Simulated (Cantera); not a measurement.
## Fe + NH3 + CO (metals in furnace atmospheres)

A closed system holds: 1 mol Fe, 4.8 mol NH3, 0.4 mol CO, held at 0.00570 bar.

Method: chemical equilibrium by Gibbs-energy minimisation in Cantera with the NASA 1993 tables (ideal gas, pure condensed phases). Candidate condensed phases: C, C6H6, C7H8, C8H18, Fe, Fe(CO)5, FeO, Fe(OH)2, Fe(OH)3, Fe2O3, Fe3O4, H2O; 140 gas species. Kinetics and transport are ignored.

From 1723 K to 1798 K the condensed part is Fe(δ). From 1823 K to 1898 K the condensed part is Fe(l). The main Fe-bearing gas is Fe throughout. The share of Fe in condensed phases is highest at 1723 K (98.4 %) and lowest at 1898 K (80.5 %).

```csv
T (K),x H2,x N2,x CO,x Fe,x H,x H2O,x HCN,x HNC,n Fe(δ),n Fe(l)
1723,0.717,0.239,0.0399,0.00160,0.00205,1.10e-5,1.08e-5,3.43e-7,0.984,0
1748,0.716,0.239,0.0398,0.00237,0.00256,1.10e-5,1.08e-5,3.62e-7,0.976,0
1773,0.715,0.239,0.0398,0.00347,0.00319,1.10e-5,1.07e-5,3.83e-7,0.965,0
1798,0.713,0.238,0.0397,0.00502,0.00394,1.09e-5,1.07e-5,4.03e-7,0.949,0
1823,0.711,0.238,0.0396,0.00714,0.00484,1.09e-5,1.06e-5,4.23e-7,0,0.928
1848,0.708,0.237,0.0395,0.0100,0.00591,1.08e-5,1.05e-5,4.43e-7,0,0.899
1873,0.704,0.236,0.0393,0.0139,0.00717,1.07e-5,1.04e-5,4.63e-7,0,0.859
1898,0.699,0.234,0.0391,0.0191,0.00865,1.06e-5,1.03e-5,4.81e-7,0,0.805
```
x: gas mole fraction; n: condensed amount in mol.
